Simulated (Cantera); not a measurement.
Cantera with NASA thermochemical tables; ideal gases at 1 bar, condensed phases pure. Values are per mole of reaction as written; species without (g) are pure solids or liquids, kept so even where they would boil at 1 bar.

N2O(g) + Cr2O3 = 2 CrN + 4 O(g)

| T (K) | ΔH° (kJ) | ΔS° (J/K) | ΔG° (kJ) | log10 K |
|---|---|---|---|---|
| 300 | 1815.7 | 419.0 | 1689.9 | -294.24 |
| 1148 | 1828.4 | 443.2 | 1319.6 | -60.04 |
| 1248 | … | … | … | … |
| 1348 | … | … | … | … |
| 1448 | 1830.0 | 444.5 | 1186.4 | -42.80 |
| 1548 | … | … | … | … |
| 1648 | 1830.9 | 445.1 | 1097.4 | -34.78 |
| 1748 | 1831.3 | 445.3 | 1052.9 | -31.46 |
| 1848 | 1831.7 | 445.6 | 1008.4 | -28.50 |

### Question
Fill in the missing entries.

### Answer

- 1248, ΔH° (kJ): 1829.0
- 1248, ΔS° (J/K): 443.7
- 1248, ΔG° (kJ): 1275.2
- 1248, log10 K: -53.37
- 1348, ΔH° (kJ): 1829.5
- 1348, ΔS° (J/K): 444.2
- 1348, ΔG° (kJ): 1230.8
- 1348, log10 K: -47.69
- 1548, ΔH° (kJ): 1830.5
- 1548, ΔS° (J/K): 444.8
- 1548, ΔG° (kJ): 1141.9
- 1548, log10 K: -38.53
